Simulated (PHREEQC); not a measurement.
Part of a PHREEQC output (ion-association model, phreeqc.dat) (species under 1e-09 mol/kgw left out):

```
Initial solution 1.

-----------------------------Solution composition------------------------------

	Elements           Molality       Moles

	N(-3)             6.000e-03   6.000e-03
	S(-2)             6.000e-03   6.000e-03

----------------------------Description of solution----------------------------

                                       pH  =   8.092      Charge balance
                                       pe  =   4.000
    Specific Conductance (µS/cm,  25°C)  = 743
                        Density (g/cm³)  =   0.99711
                               Volume (L)  =   1.00321
                        Activity of water  =   1.000
                 Ionic strength (mol/kgw)  =   5.635e-03
                       Mass of water (kg)  =   1.000e+00
                 Total alkalinity (eq/kg)  =   6.000e-03
                       Temperature (°C)  =  25.00
                  Electrical balance (eq)  =  -7.017e-13
 Percent error, 100*(Cat-|An|)/(Cat+|An|)  =  -0.00
                               Iterations  =   5
                                  Total H  = 1.110424e+02
                                  Total O  = 5.550622e+01

----------------------------Distribution of species----------------------------

                                               Log       Log       Log    mole V
   Species          Molality    Activity  Molality  Activity     Gamma  cm³/mol

   OH-             1.358e-06   1.252e-06    -5.867    -5.902    -0.035     -4.06
   H+              8.688e-09   8.083e-09    -8.061    -8.092    -0.031      0.00
   H2O             5.551e+01   9.998e-01     1.744    -0.000     0.000     18.07
N(-3)         6.000e-03
   NH4+            5.635e-03   5.186e-03    -2.249    -2.285    -0.036     18.00
   NH3             3.652e-04   3.656e-04    -3.438    -3.437     0.001     24.42
S(-2)         6.000e-03
   HS-             5.633e-03   5.194e-03    -2.249    -2.284    -0.035     20.64
   H2S             3.666e-04   3.671e-04    -3.436    -3.435     0.001     37.16
   S-2             1.062e-07   7.762e-08    -6.974    -7.110    -0.136     (0)

------------------------------Saturation indices-------------------------------

  Phase               SI** log IAP   log K(298 K,   1 atm)

  H2(g)           -24.23    -27.33   -3.10  H2
  H2O(g)           -1.50     -0.00    1.50  H2O
  H2S(g)           -2.38    -10.38   -7.99  H2S
  NH3(g)           -5.23     -3.44    1.80  NH3
  O2(g)           -34.82    -37.71   -2.89  O2
  Sulfur           15.87     20.75    4.88  S

**For a gas, SI = log10(fugacity). Fugacity = pressure * phi / 1 atm.
  For ideal gases, phi = 1.
```

Question: What share of the S does its main species hold, and what mean charge does dissolved S carry?

Answer: HS- holds 94 % of the S; over all its species the charge per S is -0.94.

This is a speciation only: nothing precipitates in the calculation. Rows of some solids may be left out of the saturation table. The pe isn't typed and stays at its default of 4, so the indices of metals, sulfur and redox gases mean little.
